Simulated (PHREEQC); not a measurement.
Spent oxide etchant (model solution)

Make-up at 25 °C: 0.006 mol/kgw HF, 0.0046 mol/kgw H2SiF6, 0.047 mol/kgw HBF4 and 0.014 mol/kgw H2SO4. Closed to the air; pH follows from the charge balance.

Equilibrium calculation in PHREEQC: ion-association model, wateq4f.dat.

Q: Give the saturation index SI = log(IAP/K) of Quartz (SiO2), SiO2(a) (SiO2), Chalcedony (SiO2), before anything precipitates. Which could form?

A: Quartz -1.06; SiO2(a) -2.33; Chalcedony -1.49. All of them are undersaturated. (pH 1.22.)

SiF6-2 is the database's only silicon fluoride. Real BF4- forms and hydrolyses slowly; the run takes it at equilibrium.
